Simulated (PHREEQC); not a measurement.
**City or well water**

A made-up water analysis in mg/kgw, 25 °C, pH 6.49, pe -1.2: Na 8.55; K 0.0173; Ca 18.9; Mg 0.0637; Cl 5.28; S(6) as SO4 32.9; Alkalinity as HCO3 28.5; Si as SiO2 0.245; Br 0.0497; Mn(2) 0.0138; Li 0.00582; Ba 0.825; Sr 0.147.

Valence states are taken as typed.

Equilibrium calculation in PHREEQC: ion-association model, phreeqc.dat.

Each row changes one thing in this solution. Precipitation was switched off in this run.

```tsv
case	SO4-2 (mol/kgw)	CO2 (mol/kgw)	CaSO4 (mol/kgw)	Ba+2 (mol/kgw)	BaSO4 (mol/kgw)	NaSO4- (mol/kgw)	SI of Barite (BaSO4)	SI of Quartz (SiO2)
as made	0.000324	0.000322	1.75e-5	5.40e-6	5.87e-7	4.94e-7	+0.91	-1.41
Cl from 5.28 to 10.6 mg/kgw	0.000324	0.000322	1.74e-5	5.40e-6	?	?	+0.91	-1.41
S(6) from 32.9 to 98.7 mg/kgw	?	?	4.51e-5	4.62e-6	?	1.42e-6	+1.28	-1.41
pH from 6.49 to 6.79 at the same alkalinity	0.000324	0.000161	1.75e-5	5.40e-6	5.87e-7	4.94e-7	+0.91	-1.41
pH from 6.49 to 5.99 at the same alkalinity	0.000324	0.00102	1.75e-5	5.40e-6	5.87e-7	4.94e-7	+0.91	-1.41
```

Complete the blanks.


- Cl from 5.28 to 10.6 mg/kgw, BaSO4 (mol/kgw): 5.84e-7
- Cl from 5.28 to 10.6 mg/kgw, NaSO4- (mol/kgw): 4.92e-7
- S(6) from 32.9 to 98.7 mg/kgw, SO4-2 (mol/kgw): 0.000979
- S(6) from 32.9 to 98.7 mg/kgw, CO2 (mol/kgw): 0.000318
- S(6) from 32.9 to 98.7 mg/kgw, BaSO4 (mol/kgw): 1.37e-6

Species that the database lacks are ignored. Some of these states are supersaturated (in Barite, for instance).
